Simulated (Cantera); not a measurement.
Cantera run:

```python
import numpy as np
import cantera as ct

gas_names = """
    O2 F2
""".split()
cond_names = """
    Cu(cr) CuF2(L) CuO(s) Cu2O(s)
""".split()


# ... load() reads the species with a 1 bar reference pressure and builds the phases ...
species = {s.name: s for s in load("nasa_gas.yaml", gas_names) + load("nasa_condensed.yaml", cond_names)}
T = 1325
g = {n: (s.thermo.h(T) - T * s.thermo.s(T)) / (ct.gas_constant * T * np.log(10)) for n, s in species.items()}
valid = cond_names  # the entries whose range holds T


def stable(la, lb):
    # potentials (over RT ln 10) of the two non-metals from log10 p(O2) and log10 p(F2) in bar
    mu = {}
    mu["O"] = (g["O2"] + la) / 2
    mu["F"] = (g["F2"] + lb) / 2
    cost = {}
    for n in valid:
        c = species[n].composition
        cost[n] = (g[n] - sum(c.get(e, 0) * m for e, m in mu.items())) / c["Cu"]
    return min(cost, key=cost.get)


results = []
for lb in [0, -1.7, -3.4, -5.1, -6.8, -8.5, -10.2, -11.9, -13.6, -15.3, -17]:
    row = [stable(la, lb) for la in [-33, -31.1, -29.1, -27.2, -25.2, -23.3, -21.4, -19.4, -17.5, -15.5, -13.6, -11.6, -9.7, -7.8, -5.8, -3.9, -1.9, 0]]
    results.append(row)
    print(f"{lb:6.1f}  " + " ".join(f"{valid.index(n):x}" for n in row))
print("key: " + ", ".join(f"{i:x} {n}" for i, n in enumerate(valid)))
```

Output:

```
   0.0  1 1 1 1 1 1 1 1 1 1 1 1 1 1 1 1 1 1
  -1.7  1 1 1 1 1 1 1 1 1 1 1 1 1 1 1 1 1 1
  -3.4  1 1 1 1 1 1 1 1 1 1 1 1 1 1 1 1 1 1
  -5.1  1 1 1 1 1 1 1 1 1 1 1 1 1 1 1 1 1 1
  -6.8  1 1 1 1 1 1 1 1 1 1 1 1 1 1 1 1 1 1
  -8.5  1 1 1 1 1 1 1 1 1 1 1 1 1 1 1 1 1 1
 -10.2  1 1 1 1 1 1 1 1 1 1 1 1 1 1 1 1 1 1
 -11.9  1 1 1 1 1 1 1 1 1 1 1 1 1 1 1 1 1 1
 -13.6  1 1 1 1 1 1 1 1 1 1 1 1 1 1 1 3 3 2
 -15.3  0 0 0 0 0 0 0 0 0 0 0 0 0 0 0 3 3 2
 -17.0  0 0 0 0 0 0 0 0 0 0 0 0 0 0 0 3 3 2
key: 0 Cu(cr), 1 CuF2(L), 2 CuO(s), 3 Cu2O(s)
```

Cantera with NASA thermochemical tables; ideal gases at 1 bar, condensed phases pure.
